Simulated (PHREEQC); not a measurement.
**Alkaline etch or developer: speciation**

Consider water at 75 °C with 0.25 mol/kgw NaOH, 4.8e-06 mol/kgw H4SiO4 and 0.00023 mol/kgw (CH3)4NCl. Closed to the air; pH follows from the charge balance.

Model: ion-association model, wateq4f.dat, run in PHREEQC.

Q: Give the saturation index SI = log(IAP/K) of Chalcedony (SiO2), Quartz (SiO2), before anything precipitates. Which could form?

A: Chalcedony -5.53; Quartz -5.23. All of them are undersaturated. (pH 11.93.)

(CH3)4N+ isn't in the database: it is added as a free cation with an ion size of 4 Å. At this temperature some constants are extrapolated from 25 °C, and those without enthalpy data are left unchanged.

A positive SI says that a solid can form, not how fast.
